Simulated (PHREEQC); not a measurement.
PHREEQC input (ion-association model, wateq4f.dat):

```
SOLUTION 1
  temp 25
  units mol/kgw
  pH 7 charge
  S(6) 0.354
  Al 0.136
END
```

Output (species under 1e-10 mol/kgw left out):

```
Initial solution 1.

-----------------------------Solution composition------------------------------

	Elements           Molality       Moles

	Al                1.360e-01   1.360e-01
	S(6)              3.540e-01   3.540e-01

----------------------------Description of solution----------------------------

                                       pH  =   0.973      Charge balance
                                       pe  =   4.000
                        Activity of water  =   0.992
                 Ionic strength (mol/kgw)  =   3.847e-01
                       Mass of water (kg)  =   1.000e+00
                 Total alkalinity (eq/kg)  =  -3.000e-01
                       Temperature (°C)  =  25.00
                  Electrical balance (eq)  =   4.943e-14
 Percent error, 100*(Cat-|An|)/(Cat+|An|)  =   0.00
                               Iterations  =  15
                                  Total H  = 1.113124e+02
                                  Total O  = 5.692222e+01

----------------------------Distribution of species----------------------------

                                               Log       Log       Log    mole V
   Species          Molality    Activity  Molality  Activity     Gamma  cm³/mol

   H+              1.377e-01   1.065e-01    -0.861    -0.973    -0.112      0.00
   H2O             5.551e+01   9.918e-01     1.744    -0.004     0.000     18.07
Al            1.360e-01
   AlSO4+          8.695e-02   5.946e-02    -1.061    -1.226    -0.165     (0)
   Al(SO4)2-       2.913e-02   1.992e-02    -1.536    -1.701    -0.165     (0)
   Al+3            1.795e-02   1.775e-03    -1.746    -2.751    -1.005     (0)
   AlHSO4+2        1.972e-03   5.614e-04    -2.705    -3.251    -0.546     (0)
   AlOH+2          6.577e-07   1.643e-07    -6.182    -6.784    -0.602     (0)
S(6)          3.540e-01
   HSO4-           1.603e-01   1.097e-01    -0.795    -0.960    -0.165     (0)
   AlSO4+          8.695e-02   5.946e-02    -1.061    -1.226    -0.165     (0)
   SO4-2           4.647e-02   1.059e-02    -1.333    -1.975    -0.642     (0)
   Al(SO4)2-       2.913e-02   1.992e-02    -1.536    -1.701    -0.165     (0)
   AlHSO4+2        1.972e-03   5.614e-04    -2.705    -3.251    -0.546     (0)

------------------------------Saturation indices-------------------------------

  Phase               SI** log IAP   log K(298 K,   1 atm)

  Al(OH)3(a)      -10.64      0.16   10.80  Al(OH)3
  Basaluminite    -25.99     -3.29   22.70  Al4(OH)10SO4
  Boehmite         -8.42      0.16    8.58  AlOOH
  Diaspore         -6.72      0.16    6.88  AlOOH
  Gibbsite         -7.95      0.16    8.11  Al(OH)3
  H2(g)            -9.95    -13.10   -3.15  H2
  H2O(g)           -1.51     -0.00    1.51  H2O
  Jurbanite        -0.53     -3.76   -3.23  AlOHSO4
  O2(g)           -63.30    -66.20   -2.89  O2

**For a gas, SI = log10(fugacity). Fugacity = pressure * phi / 1 atm.
  For ideal gases, phi = 1.
```

No solid was allowed to form. Complexes and solids missing from the database can't appear. Rows of some solids may be left out of the saturation table. The pe isn't typed and stays at its default of 4, so the indices of metals, sulfur and redox gases mean little.
